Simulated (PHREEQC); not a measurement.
Consider water at 25 °C with 0.00084 mol/kgw MgCl2, 3.8e-05 mol/kgw NaF and 2e-07 mol/kgw H4SiO4. Closed to the air; pH follows from the charge balance.

The numbers come from PHREEQC with the ion-association model, phreeqc.dat.

### Question
Give the saturation index SI = log(IAP/K) of SiO2(a) (SiO2), Quartz (SiO2), Chalcedony (SiO2), before anything precipitates. Which could form?

### Answer
SiO2(a) -3.99; Quartz -2.72; Chalcedony -3.15. All of them are undersaturated. (pH 6.96.)

SiF6-2 is the database's only silicon fluoride.
